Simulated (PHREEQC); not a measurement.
Part of a PHREEQC output (ion-association model, wateq4f.dat) (species under 1e-09 mol/kgw left out):

```
Initial solution 1.

-----------------------------Solution composition------------------------------

	Elements           Molality       Moles

	B                 5.400e-02   5.400e-02
	Cu(2)             3.300e-02   3.300e-02
	S(6)              5.800e-02   5.800e-02

----------------------------Description of solution----------------------------

                                       pH  =   1.887      Charge balance
                                       pe  =   4.000
                        Activity of water  =   0.997
                 Ionic strength (mol/kgw)  =   9.724e-02
                       Mass of water (kg)  =   1.000e+00
                 Total alkalinity (eq/kg)  =  -5.000e-02
                       Temperature (°C)  =  83.00
                  Electrical balance (eq)  =  -1.902e-10
 Percent error, 100*(Cat-|An|)/(Cat+|An|)  =  -0.00
                               Iterations  =  10
                                  Total H  = 1.112244e+02
                                  Total O  = 5.590022e+01

----------------------------Distribution of species----------------------------

                                               Log       Log       Log    mole V
   Species          Molality    Activity  Molality  Activity     Gamma  cm³/mol

   H+              1.602e-02   1.296e-02    -1.795    -1.887    -0.092      0.00
   H2O             5.551e+01   9.974e-01     1.744    -0.001     0.000     18.58
B             5.400e-02
   H3BO3           5.400e-02   5.522e-02    -1.268    -1.258     0.010     (0)
   H2BO3-          8.245e-09   5.946e-09    -8.084    -8.226    -0.142     (0)
Cu(2)         3.300e-02
   Cu+2            2.255e-02   8.203e-03    -1.647    -2.086    -0.439     (0)
   CuSO4           1.045e-02   1.069e-02    -1.981    -1.971     0.010     (0)
   CuOH+           8.439e-09   6.312e-09    -8.074    -8.200    -0.126     (0)
   Cu2(OH)2+2      6.530e-09   2.163e-09    -8.185    -8.665    -0.480     (0)
S(6)          5.800e-02
   HSO4-           3.398e-02   2.568e-02    -1.469    -1.590    -0.122     (0)
   SO4-2           1.357e-02   4.562e-03    -1.867    -2.341    -0.473     (0)
   CuSO4           1.045e-02   1.069e-02    -1.981    -1.971     0.010     (0)

------------------------------Saturation indices-------------------------------

  Phase               SI** log IAP   log K(356 K,   1 atm)

  Antlerite        -9.34     -1.05    8.29  Cu3(OH)4SO4
  Brochantite     -14.71      0.63   15.34  Cu4(OH)6SO4
  Chalcanthite     -1.96     -4.43   -2.47  CuSO4:5H2O
  Cu(OH)2          -5.13      1.69    6.82  Cu(OH)2
  CuOCuSO4        -10.02     -2.74    7.28  CuO:CuSO4
  CuSO4            -5.27     -4.43    0.84  CuSO4
  H2(g)           -11.77    -15.13   -3.36  H2
  H2O(g)           -0.25     -0.00    0.25  H2O
  Langite         -11.43      0.63   12.06  Cu4(OH)6SO4:H2O
  O2(g)           -43.34    -46.44   -3.11  O2
  Tenorite         -4.11      1.69    5.80  CuO

**For a gas, SI = log10(fugacity). Fugacity = pressure * phi / 1 atm.
  For ideal gases, phi = 1.
```

### Question
What share of the Cu does its main species hold, and what mean charge does dissolved Cu carry?

### Answer
Cu+2 holds 68 % of the Cu; over all its species the charge per Cu is 1.37.

Precipitation was switched off in this run. Species that the database lacks are ignored. Constants without temperature data keep their 25 °C values here. Rows of some solids may be left out of the saturation table. The pe isn't typed and stays at its default of 4, so the indices of metals, sulfur and redox gases mean little. Solids whose constants lack an enthalpy keep their 25 °C log K in the table.
